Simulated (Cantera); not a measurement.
Standard-state values (1 bar) from the NASA 1993 polynomials, evaluated with Cantera. Values are per mole of reaction as written; species without (g) are pure solids or liquids, kept so even where they would boil at 1 bar. NbO: taken at fixed stoichiometry.

N2(g) + 2 NbO2 = 2 NO(g) + 2 NbO

| T (K) | ΔH° (kJ) | ΔS° (J/K) | ΔG° (kJ) | log10 K |
|---|---|---|---|---|
| 1598 | 896.6 | 173.7 | 619.0 | -20.23 |
| 1648 | ___ | ___ | ___ | ___ |
| 1698 | ___ | ___ | ___ | ___ |
| 1748 | 894.5 | 172.4 | 593.1 | -17.72 |
| 1798 | 893.9 | 172.1 | 584.5 | -16.98 |
| 1848 | ___ | ___ | ___ | ___ |
| 1898 | 892.9 | 171.5 | 567.3 | -15.61 |
| 1948 | 892.4 | 171.3 | 558.7 | -14.98 |
| 1998 | ___ | ___ | ___ | ___ |
| 2048 | 891.7 | 170.9 | 541.6 | -13.81 |

### Question
Complete the blanks.

### Answer

- 1648, ΔH° (kJ): 895.8
- 1648, ΔS° (J/K): 173.2
- 1648, ΔG° (kJ): 610.4
- 1648, log10 K: -19.35
- 1698, ΔH° (kJ): 895.1
- 1698, ΔS° (J/K): 172.8
- 1698, ΔG° (kJ): 601.7
- 1698, log10 K: -18.51
- 1848, ΔH° (kJ): 893.4
- 1848, ΔS° (J/K): 171.8
- 1848, ΔG° (kJ): 575.9
- 1848, log10 K: -16.28
- 1998, ΔH° (kJ): 892.0
- 1998, ΔS° (J/K): 171.1
- 1998, ΔG° (kJ): 550.2
- 1998, log10 K: -14.38
